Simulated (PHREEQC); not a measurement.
PHREEQC input (ion-association model, wateq4f.dat):

```
SOLUTION 1
  temp 30
  units mol/kgw
  pH 7 charge
  Cl 0.0314
  Na 0.021
  Ca 0.0052
END
```

Output (species under 1e-08 mol/kgw left out):

```
Initial solution 1.

-----------------------------Solution composition------------------------------

	Elements           Molality       Moles

	Ca                5.200e-03   5.200e-03
	Cl                3.140e-02   3.140e-02
	Na                2.100e-02   2.100e-02

----------------------------Description of solution----------------------------

                                       pH  =   6.905      Charge balance
                                       pe  =   4.000
                        Activity of water  =   0.999
                 Ionic strength (mol/kgw)  =   3.660e-02
                       Mass of water (kg)  =   1.000e+00
                 Total alkalinity (eq/kg)  =   3.605e-18
                       Temperature (°C)  =  30.00
                  Electrical balance (eq)  =   4.502e-17
 Percent error, 100*(Cat-|An|)/(Cat+|An|)  =   0.00
                               Iterations  =   4
                                  Total H  = 1.110124e+02
                                  Total O  = 5.550622e+01

----------------------------Distribution of species----------------------------

                                               Log       Log       Log    mole V
   Species          Molality    Activity  Molality  Activity     Gamma  cm³/mol

   H+              1.439e-07   1.245e-07    -6.842    -6.905    -0.063      0.00
   OH-             1.398e-07   1.161e-07    -6.855    -6.935    -0.081     (0)
   H2O             5.551e+01   9.990e-01     1.744    -0.000     0.000     18.09
Ca            5.200e-03
   Ca+2            5.200e-03   2.646e-03    -2.284    -2.577    -0.293     (0)
Cl            3.140e-02
   Cl-             3.140e-02   2.611e-02    -1.503    -1.583    -0.080     (0)
Na            2.100e-02
   Na+             2.100e-02   1.763e-02    -1.678    -1.754    -0.076     (0)

------------------------------Saturation indices-------------------------------

  Phase               SI** log IAP   log K(303 K,   1 atm)

  H2(g)           -21.81    -24.98   -3.17  H2
  H2O(g)           -1.38     -0.00    1.38  H2O
  Halite           -4.93     -3.34    1.59  NaCl
  O2(g)           -37.91    -40.83   -2.93  O2
  Portlandite     -11.19     11.23   22.43  Ca(OH)2

**For a gas, SI = log10(fugacity). Fugacity = pressure * phi / 1 atm.
  For ideal gases, phi = 1.
```

Precipitation was switched off in this run. Complexes and solids missing from the database can't appear. Rows of some solids may be left out of the saturation table. The pe isn't typed and stays at its default of 4, so the indices of metals, sulfur and redox gases mean little.
